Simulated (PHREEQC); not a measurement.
Predominance of Cu at 25 °C: total Cu 0.0002 mol/kgw, in an inert sodium salt; pH is set by adding NaOH or an inert acid, and the ionic strength runs from 0.0018 to 0.58 mol/kgw over the map. No CO2 enters from the air. The second axis is log10 of total S(6) in mol/kgw; Cu is present as Cu(2), under 0.21 atm of O2. The run lets Tenorite, Brochantite, Antlerite, Chalcanthite precipitate or redissolve, and no other solid.  Each point names the form that holds most of the Cu.

All values are PHREEQC results (ion-association model, wateq4f.dat), not measurements.

Which form predominates at each of these points? (1) pH 4.75, log total S(6) -4.65; (2) pH 13, log total S(6) -3.82; (3) pH 4.75, log total S(6) -2.15.

(1) Cu+2; (2) Tenorite (solid); (3) Cu+2.

Phases and species missing from the database can't appear, and slow reactions may keep a real system off this map.
